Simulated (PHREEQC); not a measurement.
Part of a PHREEQC output (ion-association model, phreeqc.dat) (species under 1e-09 mol/kgw left out):

```
Initial solution 1.

-----------------------------Solution composition------------------------------

	Elements           Molality       Moles

	Ca                1.100e-01   1.100e-01
	Cl                2.672e-01   2.672e-01
	Fe(3)             1.400e-02   1.400e-02
	Na                4.000e-03   4.000e-03

----------------------------Description of solution----------------------------

                                       pH  =   2.357      Charge balance
                                       pe  =   4.000
    Specific Conductance (µS/cm,  35°C)  = 28486
                        Density (g/cm³)  =   1.01005
                               Volume (L)  =   1.00474
                        Activity of water  =   0.993
                 Ionic strength (mol/kgw)  =   3.888e-01
                       Mass of water (kg)  =   1.000e+00
                 Total alkalinity (eq/kg)  =  -2.919e-02
                       Temperature (°C)  =  35.00
                           Pressure (atm)  = 100.00
                  Electrical balance (eq)  =   2.417e-10
 Percent error, 100*(Cat-|An|)/(Cat+|An|)  =   0.00
                               Iterations  =  11
                                  Total H  = 1.110226e+02
                                  Total O  = 5.551072e+01

----------------------------Distribution of species----------------------------

                                               Log       Log       Log    mole V
   Species          Molality    Activity  Molality  Activity     Gamma  cm³/mol

   H+              5.696e-03   4.392e-03    -2.244    -2.357    -0.113      0.00
   H2O             5.551e+01   9.934e-01     1.744    -0.003     0.000     18.05
Ca            1.100e-01
   Ca+2            1.100e-01   2.955e-02    -0.959    -1.530    -0.571    -16.13
Cl            2.672e-01
   Cl-             2.582e-01   1.715e-01    -0.588    -0.766    -0.178     18.87
   FeCl+2          6.345e-03   1.470e-03    -2.198    -2.833    -0.635     (0)
   FeCl2+          1.286e-03   8.923e-04    -2.891    -3.050    -0.159     (0)
   FeCl3           1.506e-05   1.647e-05    -4.822    -4.783     0.039     (0)
Fe(3)         1.400e-02
   FeCl+2          6.345e-03   1.470e-03    -2.198    -2.833    -0.635     (0)
   FeOH+2          2.320e-03   5.375e-04    -2.635    -3.270    -0.635     (0)
   Fe+3            2.015e-03   1.940e-04    -2.696    -3.712    -1.016     (0)
   FeCl2+          1.286e-03   8.923e-04    -2.891    -3.050    -0.159     (0)
   Fe2(OH)2+4      8.464e-04   5.214e-06    -3.072    -5.283    -2.210     (0)
   Fe(OH)2+        8.861e-05   6.236e-05    -4.053    -4.205    -0.153     (0)
   Fe3(OH)4+5      7.909e-05   2.782e-08    -4.102    -7.556    -3.454     (0)
   FeCl3           1.506e-05   1.647e-05    -4.822    -4.783     0.039     (0)
   Fe(OH)3         2.719e-09   2.973e-09    -8.566    -8.527     0.039     (0)
Na            4.000e-03
   Na+             4.000e-03   2.876e-03    -2.398    -2.541    -0.143     -0.01

------------------------------Saturation indices-------------------------------

  Phase               SI** log IAP   log K(308 K, 100 atm)

  Fe(OH)3(a)       -1.45      3.35    4.80  Fe(OH)3
  Goethite          4.72      3.35   -1.37  FeOOH
  H2(g)           -12.79    -15.96   -3.17  H2
  H2O(g)           -1.23     -0.00    1.22  H2O
  Halite           -4.90     -3.31    1.59  NaCl
  Hematite         11.49      6.71   -4.78  Fe2O3
  O2(g)           -54.43    -57.44   -3.01  O2

**For a gas, SI = log10(fugacity). Fugacity = pressure * phi / 1 atm.
  For ideal gases, phi = 1.
```

Question: What share of the Fe does its main species hold, and what mean charge does dissolved Fe carry?

Answer: FeCl+2 holds 45 % of the Fe; over all its species the charge per Fe is 2.04.

Precipitation was switched off in this run. Saturation is exceeded, for instance for Hematite (slow to form), Goethite (slow to form); the values hold only as long as no solid forms. Under pressure, the constants of complexes without a molar volume in the database are unreliable. Rows of some solids may be left out of the saturation table. The pe isn't typed and stays at its default of 4, so the indices of metals, sulfur and redox gases mean little. The printed conductance leaves out ions that have no diffusion coefficient in the database. Solids whose constants lack an enthalpy keep their 25 °C log K in the table. Solids without a molar volume get a wrong pressure term in the table.
